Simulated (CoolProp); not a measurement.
A single-stage vapour-compression cycle with the fluid: evaporating at 202.15 K (dew point), condensing at 235.15 K (bubble point), superheat 10 K, subcooling 5 K, compressor efficiency 0.65, no pressure losses. The same conditions are run with several fluids, on thermodynamics alone (safety and materials aside).

Computed with CoolProp (reference Helmholtz-energy equation of state of each fluid (R1234yf: Lemmon 2022; propylene: Lemmon 2013; R13: Platzer 1990; CH3F (R41): Lemmon 2006; R115: Lemmon 2016; carbonyl sulfide: Lemmon 2006)). The equations of Platzer and Polt are older, rougher fits.

| fluid | cooling COP | pressure ratio | discharge temperature (K) | refrigerating effect (kJ/kg) | volumetric capacity (kJ/m³) |
|---|---|---|---|---|---|
| R1234yf | 3.62 | 6.59 | 275.7 | 176 | 119 |
| propylene | 3.56 | 5.06 | 298.4 | 415 | 305 |
| R13 | 3.47 | 3.77 | 279.3 | 123 | 1320 |
| CH3F (R41) | 3.36 | 4.14 | 332.3 | 430 | 1300 |
| R115 | 3.61 | 5.70 | 265.2 | 117 | 194 |
| carbonyl sulfide | 3.44 | 5.00 | 341.7 | 296 | 351 |
